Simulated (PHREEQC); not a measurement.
Part of a PHREEQC output (ion-association model, phreeqc.dat) (species under 1e-09 mol/kgw left out):

```
Initial solution 1.

-----------------------------Solution composition------------------------------

	Elements           Molality       Moles

	F                 2.850e-03   2.850e-03
	Na                5.500e-04   5.500e-04
	P                 3.800e-03   3.800e-03
	Si                2.800e-06   2.800e-06

----------------------------Description of solution----------------------------

                                       pH  =   2.574      Charge balance
                                       pe  =   4.000
    Specific Conductance (µS/cm,  25°C)  = 1089
                        Density (g/cm³)  =   0.99732
                               Volume (L)  =   1.00313
                        Activity of water  =   1.000
                 Ionic strength (mol/kgw)  =   3.382e-03
                       Mass of water (kg)  =   1.000e+00
                 Total alkalinity (eq/kg)  =  -6.100e-03
                       Temperature (°C)  =  25.00
                  Electrical balance (eq)  =  -1.920e-14
 Percent error, 100*(Cat-|An|)/(Cat+|An|)  =  -0.00
                               Iterations  =  11
                                  Total H  = 1.110261e+02
                                  Total O  = 5.552142e+01

----------------------------Distribution of species----------------------------

                                               Log       Log       Log    mole V
   Species          Molality    Activity  Molality  Activity     Gamma  cm³/mol

   H+              2.830e-03   2.670e-03    -2.548    -2.574    -0.025      0.00
   H2O             5.551e+01   9.998e-01     1.744    -0.000     0.000     18.07
F             2.850e-03
   HF              2.232e-03   2.234e-03    -2.651    -2.651     0.000     12.50
   F-              5.949e-04   5.580e-04    -3.226    -3.253    -0.028     -1.29
   HF2-            5.095e-06   4.783e-06    -5.293    -5.320    -0.028     22.09
   SiF6-2          2.097e-06   1.634e-06    -5.678    -5.787    -0.108     42.67
   NaF             1.657e-07   1.658e-07    -6.781    -6.780     0.000      7.26
Na            5.500e-04
   Na+             5.498e-04   5.164e-04    -3.260    -3.287    -0.027     -1.44
   NaF             1.657e-07   1.658e-07    -6.781    -6.780     0.000      7.26
P             3.800e-03
   H2PO4-          2.775e-03   2.609e-03    -2.557    -2.584    -0.027     33.24
   H3PO4           1.025e-03   1.025e-03    -2.989    -2.989     0.000     47.41
   HPO4-2          7.785e-08   6.067e-08    -7.109    -7.217    -0.108      6.81
Si            2.800e-06
   SiF6-2          2.097e-06   1.634e-06    -5.678    -5.787    -0.108     42.67
   H4SiO4          7.033e-07   7.039e-07    -6.153    -6.153     0.000     52.08

------------------------------Saturation indices-------------------------------

  Phase               SI** log IAP   log K(298 K,   1 atm)

  Chalcedony       -2.60     -6.15   -3.55  SiO2
  H2(g)           -13.20    -16.30   -3.10  H2
  H2O(g)           -1.50     -0.00    1.50  H2O
  O2(g)           -56.89    -59.79   -2.89  O2
  Quartz           -2.17     -6.15   -3.98  SiO2
  SiO2(a)          -3.44     -6.15   -2.71  SiO2

**For a gas, SI = log10(fugacity). Fugacity = pressure * phi / 1 atm.
  For ideal gases, phi = 1.
```

Problem. What share of the F does its main species hold, and what mean charge does dissolved F carry?

Solution. HF holds 78 % of the F; over all its species the charge per F is -0.21.

This is a speciation only: nothing precipitates in the calculation. SiF6-2 is the database's only silicon fluoride. Rows of some solids may be left out of the saturation table. The pe isn't typed and stays at its default of 4, so the indices of metals, sulfur and redox gases mean little.
